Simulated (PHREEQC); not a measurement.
Solution (36 °C): 0.13 mol/kgw FeSO4, 0.0024 mol/kgw H3AsO4 and 0.00012 mol/kgw NaHCO3. Closed to the air; pH follows from the charge balance.

The numbers come from PHREEQC with the ion-association model, wateq4f.dat.

No solid was allowed to form.

What pH, ionic strength does the model give?

pH 3.36; ionic strength 0.260 mol/kgw.

In which forms is Na present?

Na+ 92 %, NaSO4- 8.1 % of the Na.

Complexes and solids missing from the database can't appear. Away from 25 °C the constants follow the database's enthalpies or fits; those with neither stay at their 25 °C values.
